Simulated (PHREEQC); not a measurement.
PHREEQC input (ion-association model, phreeqc.dat):

```
SOLUTION 1
  temp 80
  pressure 300
  units mmol/kgw
  pH 7 charge
  Cl 0.8
  Pb 0.4
  N(5) 13
  K 6.6
  Cu(2) 3.2
END
```

Output (species under 1e-12 mol/kgw left out):

```
Initial solution 1.

-----------------------------Solution composition------------------------------

	Elements           Molality       Moles

	Cl                8.000e-04   8.000e-04
	Cu(2)             3.200e-03   3.200e-03
	K                 6.600e-03   6.600e-03
	N(5)              1.300e-02   1.300e-02
	Pb                4.000e-04   4.000e-04

----------------------------Description of solution----------------------------

                                       pH  =   4.463      Charge balance
                                       pe  =   4.000
    Specific Conductance (µS/cm,  80°C)  = 4092
                        Density (g/cm³)  =   0.98583
                               Volume (L)  =   1.01577
                        Activity of water  =   1.000
                 Ionic strength (mol/kgw)  =   1.719e-02
                       Mass of water (kg)  =   1.000e+00
                 Total alkalinity (eq/kg)  =   5.355e-12
                       Temperature (°C)  =  80.00
                           Pressure (atm)  = 300.00
                  Electrical balance (eq)  =   9.131e-12
 Percent error, 100*(Cat-|An|)/(Cat+|An|)  =   0.00
                               Iterations  =   8
                                  Total H  = 1.110125e+02
                                  Total O  = 5.554526e+01

----------------------------Distribution of species----------------------------

                                               Log       Log       Log    mole V
   Species          Molality    Activity  Molality  Activity     Gamma  cm³/mol

   H+              3.888e-05   3.444e-05    -4.410    -4.463    -0.053      0.00
   OH-             1.108e-08   9.565e-09    -7.956    -8.019    -0.064     -5.53
   H2O             5.551e+01   9.996e-01     1.744    -0.000     0.000     18.29
Cl            8.000e-04
   Cl-             7.475e-04   6.465e-04    -3.126    -3.189    -0.063     17.70
   CuCl+           3.558e-05   3.082e-05    -4.449    -4.511    -0.062     -7.16
   PbCl+           1.686e-05   1.461e-05    -4.773    -4.835    -0.062      9.62
   CuCl2           9.867e-09   9.906e-09    -8.006    -8.004     0.002     66.66
   PbCl2           5.697e-09   5.720e-09    -8.244    -8.243     0.002     36.53
   PbCl3-          3.970e-12   3.441e-12   -11.401   -11.463    -0.062     66.67
Cu(2)         3.200e-03
   Cu+2            3.126e-03   1.831e-03    -2.505    -2.737    -0.232    -25.27
   CuCl+           3.558e-05   3.082e-05    -4.449    -4.511    -0.062     -7.16
   Cu2(OH)2+2      1.904e-05   1.075e-05    -4.720    -4.969    -0.248     (0)
   CuOH+           5.708e-07   4.944e-07    -6.243    -6.306    -0.062     (0)
   Cu(OH)2         3.606e-08   3.620e-08    -7.443    -7.441     0.002     (0)
   CuCl2           9.867e-09   9.906e-09    -8.006    -8.004     0.002     66.66
K             6.600e-03
   K+              6.600e-03   5.704e-03    -2.180    -2.244    -0.063     10.69
N(5)          1.300e-02
   NO3-            1.296e-02   1.116e-02    -1.888    -1.952    -0.065     31.63
   PbNO3+          4.359e-05   3.778e-05    -4.361    -4.423    -0.062     (0)
Pb            4.000e-04
   Pb+2            3.394e-04   1.916e-04    -3.469    -3.718    -0.248    -14.35
   PbNO3+          4.359e-05   3.778e-05    -4.361    -4.423    -0.062     (0)
   PbCl+           1.686e-05   1.461e-05    -4.773    -4.835    -0.062      9.62
   PbOH+           1.303e-07   1.129e-07    -6.885    -6.947    -0.062     (0)
   PbCl2           5.697e-09   5.720e-09    -8.244    -8.243     0.002     36.53
   Pb2OH+3         1.512e-09   4.175e-10    -8.820    -9.379    -0.559     (0)
   PbCl3-          3.970e-12   3.441e-12   -11.401   -11.463    -0.062     66.67
   Pb(OH)2         1.533e-12   1.539e-12   -11.814   -11.813     0.002     (0)

------------------------------Saturation indices-------------------------------

  Phase               SI** log IAP   log K(353 K, 300 atm)

  H2(g)           -17.15    -20.40   -3.26  H2
  H2O(g)           -0.25     -0.00    0.25  H2O
  O2(g)           -33.57    -36.82   -3.25  O2
  Pb(OH)2          -1.25      5.21    6.45  Pb(OH)2
  Sylvite          -6.61     -5.43    1.17  KCl

**For a gas, SI = log10(fugacity). Fugacity = pressure * phi / 1 atm.
  For ideal gases, phi = 1.
```

This is a speciation only: nothing precipitates in the calculation. Under pressure, the constants of complexes without a molar volume in the database are unreliable. Constants without temperature data keep their 25 °C values here. Rows of some solids may be left out of the saturation table. The pe isn't typed and stays at its default of 4, so the indices of metals, sulfur and redox gases mean little. Solids whose constants lack an enthalpy keep their 25 °C log K in the table. Solids without a molar volume get a wrong pressure term in the table.
